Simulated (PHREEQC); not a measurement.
0.96 mol of Pyrite (FeS2) reacts with 1 kg of water at 25 °C by the database's rate law, with log area 0.6 (m² per mol), exponents 0.67, 0.5 (O2) and -0.11 (H+). Oxygen is held at 0.21 atm. The system is closed to CO2. Only these solids could form: Fe(OH)3(a).

Model: ion-association model, phreeqc.dat, run in PHREEQC.

| time (s) | pH | dissolved Fe (mol/kgw) | dissolved S (mol/kgw) |
|---|---|---|---|
| 562500 | 3.08 | 0.000533 | 0.00107 |
| 1120000 | 2.90 | 0.00101 | 0.00202 |
| 1690000 | 2.80 | 0.00148 | 0.00295 |
| 2250000 | 2.72 | 0.00193 | 0.00385 |
| 2810000 | 2.66 | 0.00237 | 0.00474 |
| 3380000 | 2.60 | 0.00281 | 0.00561 |
| 3940000 | 2.56 | 0.00324 | 0.00648 |
| 4500000 | 2.52 | 0.00366 | 0.00733 |
| 5060000 | 2.49 | 0.00408 | 0.00817 |
| 5620000 | 2.45 | 0.00450 | 0.00901 |
| 6190000 | 2.43 | 0.00492 | 0.00984 |
| 6750000 | 2.40 | 0.00533 | 0.0107 |
| 7310000 | 2.38 | 0.00574 | 0.0115 |
| 7880000 | 2.35 | 0.00614 | 0.0123 |
| 8440000 | 2.33 | 0.00655 | 0.0131 |
| 9000000 | 2.31 | 0.00695 | 0.0139 |

Species that the database lacks are ignored.
